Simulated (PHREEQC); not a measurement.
Predominance of Cd at 25 °C: total Cd 0.0009 mol/kgw, in an inert sodium salt; pH is set by adding NaOH or an inert acid, and the ionic strength runs from 0.015 to 0.55 mol/kgw over the map. No CO2 enters from the air. The second axis is log10 of total C(4) in mol/kgw; Cd is present as Cd, under 0.21 atm of O2. The run lets Cd(OH)2, Otavite precipitate or redissolve, and no other solid.  Each point names the form that holds most of the Cd.

Equilibrium calculation in PHREEQC: ion-association model, wateq4f.dat.

```
log total C(4) | pH from 4 to 13 in steps of 0.56
    -1 | 1  1  3  3  3  3  3  3  3  3  3  3  3  3  2  2  2
 -1.42 | 1  1  3  3  3  3  3  3  3  3  3  3  3  3  2  2  2
 -1.83 | 1  1  3  3  3  3  3  3  3  3  3  3  3  3  2  2  2
 -2.25 | 1  1  1  3  3  3  3  3  3  3  3  3  3  3  2  2  2
 -2.67 | 1  1  1  3  3  3  3  3  3  3  3  3  3  2  2  2  2
 -3.08 | 1  1  1  1  3  3  3  3  3  3  3  3  3  2  2  2  2
  -3.5 | 1  1  1  1  1  1  1  1  1  2  2  2  2  2  2  2  2
 -3.92 | 1  1  1  1  1  1  1  1  1  2  2  2  2  2  2  2  2
 -4.33 | 1  1  1  1  1  1  1  1  1  2  2  2  2  2  2  2  2
 -4.75 | 1  1  1  1  1  1  1  1  1  2  2  2  2  2  2  2  2
 -5.17 | 1  1  1  1  1  1  1  1  1  2  2  2  2  2  2  2  2
 -5.58 | 1  1  1  1  1  1  1  1  1  2  2  2  2  2  2  2  2
    -6 | 1  1  1  1  1  1  1  1  1  2  2  2  2  2  2  2  2
```

Key: 1 = Cd+2, 2 = Cd(OH)2 (solid), 3 = Otavite (solid).

Phases and species missing from the database can't appear, and slow reactions may keep a real system off this map.
